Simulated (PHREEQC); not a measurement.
PHREEQC input (ion-association model, phreeqc.dat):

```
SOLUTION 1
  temp 25
  units mol/kgw
  pH 7 charge
  F 0.11
  Cl 0.00013
  K 0.00013
END
```

Output (species under 1e-08 mol/kgw left out):

```
Initial solution 1.

-----------------------------Solution composition------------------------------

	Elements           Molality       Moles

	Cl                1.300e-04   1.300e-04
	F                 1.100e-01   1.100e-01
	K                 1.300e-04   1.300e-04

----------------------------Description of solution----------------------------

                                       pH  =   2.023      Charge balance
                                       pe  =   4.000
    Specific Conductance (µS/cm,  25°C)  = 3790
                        Density (g/cm³)  =   0.99799
                               Volume (L)  =   1.00423
                        Activity of water  =   0.998
                 Ionic strength (mol/kgw)  =   1.054e-02
                       Mass of water (kg)  =   1.000e+00
                 Total alkalinity (eq/kg)  =  -1.100e-01
                       Temperature (°C)  =  25.00
                  Electrical balance (eq)  =  -6.270e-18
 Percent error, 100*(Cat-|An|)/(Cat+|An|)  =  -0.00
                               Iterations  =   9
                                  Total H  = 1.111224e+02
                                  Total O  = 5.550622e+01

----------------------------Distribution of species----------------------------

                                               Log       Log       Log    mole V
   Species          Molality    Activity  Molality  Activity     Gamma  cm³/mol

   H+              1.041e-02   9.491e-03    -1.983    -2.023    -0.040      0.00
   H2O             5.551e+01   9.980e-01     1.744    -0.001     0.000     18.07
Cl            1.300e-04
   Cl-             1.300e-04   1.168e-04    -3.886    -3.933    -0.046     18.14
F             1.100e-01
   HF              9.677e-02   9.701e-02    -1.014    -1.013     0.001     12.50
   F-              7.591e-03   6.815e-03    -2.120    -2.167    -0.047     -1.25
   HF2-            2.819e-03   2.537e-03    -2.550    -2.596    -0.046     22.13
K             1.300e-04
   K+              1.300e-04   1.168e-04    -3.886    -3.933    -0.047      9.07

------------------------------Saturation indices-------------------------------

  Phase               SI** log IAP   log K(298 K,   1 atm)

  H2(g)           -12.09    -15.20   -3.10  H2
  H2O(g)           -1.50     -0.00    1.50  H2O
  O2(g)           -59.10    -61.99   -2.89  O2
  Sylvite          -8.77     -7.87    0.90  KCl

**For a gas, SI = log10(fugacity). Fugacity = pressure * phi / 1 atm.
  For ideal gases, phi = 1.
```

No solid was allowed to form. Rows of some solids may be left out of the saturation table. The pe isn't typed and stays at its default of 4, so the indices of metals, sulfur and redox gases mean little. The printed conductance leaves out ions that have no diffusion coefficient in the database.
